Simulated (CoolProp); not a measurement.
R1234yf at 371.99 K and 1.7 MPa flows at 0.51 m/s in a round tube of 100 mm bore and 15 µm roughness, fully developed (64/Re and Nu = 3.66 if laminar; Colebrook and Gnielinski if turbulent). Each further row changes one setting.

The numbers come from the reference Helmholtz-energy equation of state, Lemmon 2022 in CoolProp.

```csv
case,Reynolds number,Darcy friction factor,pressure drop (Pa/m),heat-transfer coefficient (W/(m² K)),mass flow (kg/h)
as stated,249000,0.0163,1.64,99.6,1120
velocity 1.02 m/s,498000,0.0150,6.06,183,2240
diameter 200 mm,498000,0.0142,0.716,86.6,4490
```

Viscosity comes from a separate model (Bell 2016), an estimate that may be off by 10 % or more. Thermal conductivity comes from a separate model (Perkins 2011).
